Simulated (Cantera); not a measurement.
What does this Cantera script print?

```python
import numpy as np
import cantera as ct

gas_names = [...]  # 139 gases of nasa_gas.yaml made of C, Cu, H, N, O
cond_names = """
    C(gr) C6H6(L) C7H8(L) C8H18(L),n-octa Cu(cr) Cu(L) CuO(s) CuO2H2(s) Cu2O(s) Cu2O(L) H2O(s) H2O(L)
""".split()


# ... load() reads the species with a 1 bar reference pressure and builds the phases ...
atoms = {
    'CuO': {'Cu': 1, 'O': 1},
    'CH4': {'C': 1, 'H': 4},
    'H2': {'H': 2},
    'NH3': {'N': 1, 'H': 3},
}
top_T = {'C(gr)': 4500, 'CuO(s)': 1390}  # K; cautious upper limits of use, not melting points


# ... equilibrate(T, P, feed) seeds the gas with the atoms and calls Mixture.equilibrate('TP', solver="vcs", rtol=1e-11, max_steps=5000) ...
results = []
feed = {'CuO': 1, 'CH4': 1.2, 'H2': 5.1, 'NH3': 0.0044}  # mol
P = 36  # Pa
for T in [1750, 1800, 1850, 1900, 1950, 2000, 2050, 2100, 2150, 2200, 2250, 2300, 2350, 2400]:
    mix = equilibrate(T, P, feed)
    results.append((T, P, feed, dict(zip(mix.species_names, mix.species_moles))))
    x = sorted(zip(gas.X, gas.species_names), reverse=True)
    print(f"T = {T:g} K  P = {P:g} Pa  gas = {mix.phase_moles(0):.4g} mol")
    print("   x: " + "  ".join(f"{s} {v:.3e}" for v, s in x if v > 1e-06))
    print("   condensed (mol): " + ("  ".join(f"{mix.phase(i).name} {mix.phase_moles(i):.4g}"
          for i in range(1, mix.n_phases) if mix.phase_moles(i) > 1e-12) or "none"))
```

Result:

```
T = 1750 K  P = 36 Pa  gas = 9.56 mol
   x: H2 7.796e-01  CO 1.046e-01  Cu 1.046e-01  H 1.082e-02  N2 1.993e-04  C2H2,acetylene 8.958e-05  HCN 5.956e-05  Cu2 2.022e-05  HNC 2.014e-06
   condensed (mol): C(gr) 0.1977
T = 1800 K  P = 36 Pa  gas = 9.588 mol
   x: H2 7.744e-01  CO 1.043e-01  Cu 1.043e-01  H 1.661e-02  N2 1.907e-04  C2H2,acetylene 1.358e-04  HCN 7.462e-05  Cu2 1.386e-05  HNC 2.832e-06
   condensed (mol): C(gr) 0.1966
T = 1850 K  P = 36 Pa  gas = 9.628 mol
   x: H2 7.669e-01  CO 1.039e-01  Cu 1.038e-01  H 2.487e-02  C2H2,acetylene 2.006e-04  N2 1.807e-04  HCN 9.162e-05  Cu2 9.663e-06  HNC 3.878e-06
   condensed (mol): C(gr) 0.1952
T = 1900 K  P = 36 Pa  gas = 9.685 mol
   x: H2 7.565e-01  CO 1.033e-01  Cu 1.032e-01  H 3.638e-02  C2H2,acetylene 2.889e-04  N2 1.694e-04  HCN 1.103e-04  Cu2 6.839e-06  HNC 5.176e-06
   condensed (mol): C(gr) 0.1933
T = 1950 K  P = 36 Pa  gas = 9.763 mol
   x: H2 7.424e-01  CO 1.024e-01  Cu 1.024e-01  H 5.206e-02  C2H2,acetylene 4.057e-04  N2 1.569e-04  HCN 1.300e-04  HNC 6.732e-06  Cu2 4.901e-06
   condensed (mol): C(gr) 0.1907
T = 2000 K  P = 36 Pa  gas = 9.869 mol
   x: H2 7.236e-01  CO 1.013e-01  Cu 1.013e-01  H 7.291e-02  C2H2,acetylene 5.558e-04  HCN 1.502e-04  N2 1.434e-04  HNC 8.535e-06  Cu2 3.547e-06  C2H 1.049e-06
   condensed (mol): C(gr) 0.1874
T = 2050 K  P = 36 Pa  gas = 10.01 mol
   x: H2 6.992e-01  H 9.997e-02  CO 9.991e-02  Cu 9.990e-02  C2H2,acetylene 7.423e-04  HCN 1.699e-04  N2 1.293e-04  HNC 1.055e-05  Cu2 2.587e-06  C2H 2.345e-06
   condensed (mol): C(gr) 0.1833
T = 2100 K  P = 36 Pa  gas = 10.19 mol
   x: H2 6.683e-01  H 1.342e-01  CO 9.811e-02  Cu 9.810e-02  C2H2,acetylene 9.653e-04  HCN 1.880e-04  N2 1.149e-04  HNC 1.270e-05  C2H 5.015e-06  Cu2 1.897e-06  CN 1.105e-06
   condensed (mol): C(gr) 0.1781
T = 2150 K  P = 36 Pa  gas = 10.43 mol
   x: H2 6.302e-01  H 1.765e-01  CO 9.589e-02  Cu 9.588e-02  C2H2,acetylene 1.221e-03  HCN 2.035e-04  N2 1.008e-04  HNC 1.489e-05  C2H 1.027e-05  C3 2.379e-06  CN 1.844e-06  C 1.707e-06  Cu2 1.395e-06
   condensed (mol): C(gr) 0.1719
T = 2200 K  P = 36 Pa  gas = 10.73 mol
   x: H2 5.847e-01  H 2.270e-01  CO 9.323e-02  Cu 9.323e-02  C2H2,acetylene 1.498e-03  HCN 2.154e-04  N2 8.740e-05  C2H 2.015e-05  HNC 1.702e-05  C3 6.711e-06  C 4.242e-06  CN 2.977e-06  C4H2 1.564e-06  Cu2 1.027e-06
   condensed (mol): C(gr) 0.1645
T = 2250 K  P = 36 Pa  gas = 11.09 mol
   x: H2 5.320e-01  H 2.855e-01  CO 9.015e-02  Cu 9.015e-02  C2H2,acetylene 1.781e-03  HCN 2.230e-04  N2 7.499e-05  C2H 3.792e-05  HNC 1.895e-05  C3 1.805e-05  C 1.012e-05  CN 4.667e-06  C4H2 2.435e-06  C2 1.589e-06
   condensed (mol): C(gr) 0.156
T = 2300 K  P = 36 Pa  gas = 11.53 mol
   x: H2 4.732e-01  H 3.509e-01  CO 8.670e-02  Cu 8.670e-02  C2H2,acetylene 2.045e-03  HCN 2.259e-04  C2H 6.849e-05  N2 6.391e-05  C3 4.646e-05  C 2.324e-05  HNC 2.059e-05  CN 7.123e-06  C2 4.126e-06  C4H2 3.619e-06
   condensed (mol): C(gr) 0.1462
T = 2350 K  P = 36 Pa  gas = 12.05 mol
   x: H 4.210e-01  H2 4.101e-01  CO 8.300e-02  Cu 8.300e-02  C2H2,acetylene 2.263e-03  HCN 2.241e-04  C2H 1.187e-04  C3 1.147e-04  N2 5.430e-05  C 5.150e-05  HNC 2.184e-05  CN 1.062e-05  C2 1.028e-05  C4H2 5.125e-06  CH 1.108e-06  C2H2,vinylidene 1.026e-06
   condensed (mol): C(gr) 0.1342
T = 2400 K  P = 36 Pa  gas = 12.63 mol
   x: H 4.928e-01  H2 3.455e-01  CO 7.920e-02  Cu 7.920e-02  C2H2,acetylene 2.409e-03  C3 2.724e-04  HCN 2.179e-04  C2H 1.977e-04  C 1.104e-04  N2 4.617e-05  C2 2.464e-05  HNC 2.263e-05  CN 1.553e-05  C4H2 6.908e-06  CH 1.910e-06  C2H2,vinylidene 1.319e-06
   condensed (mol): C(gr) 0.1182
```

Equilibrium computed with Cantera from the NASA thermochemical tables; the gas is ideal and each condensed phase is pure.
